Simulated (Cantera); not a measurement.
Cantera with NASA thermochemical tables; ideal gases at 1 bar, condensed phases pure. Values are per mole of reaction as written; species without (g) are pure solids or liquids, kept so even where they would boil at 1 bar. TiO: taken at fixed stoichiometry.

### Question
Between 300 and 2275 K, where is each reaction favourable under standard conditions?
- Ti + 4 NO(g) ⇌ 2 N₂O(g) + TiO₂
- 3 Ti₄O₇ + 2 N(g) ⇌ 4 Ti₃O₅ + N₂O(g)
- 7 TiO ⇌ Ti₄O₇ + 3 Ti

### Answer
- Ti + 4 NO(g) ⇌ 2 N₂O(g) + TiO₂: ΔG° is -1032 kJ at 300 K and -299 kJ at 2275 K; it stays negative (K > 1). ΔH° is -1068 kJ and ΔS° -338 J/K at 2275 K.
- 3 Ti₄O₇ + 2 N(g) ⇌ 4 Ti₃O₅ + N₂O(g): ΔG° is -437 kJ at 300 K and -240 kJ at 2275 K; it stays negative (K > 1). ΔH° is -430 kJ and ΔS° -84 J/K at 2275 K.
- 7 TiO ⇌ Ti₄O₇ + 3 Ti: ΔG° is 380 kJ at 300 K and 320 kJ at 2275 K; it stays positive (K < 1). ΔH° is 298 kJ and ΔS° -10 J/K at 2275 K.
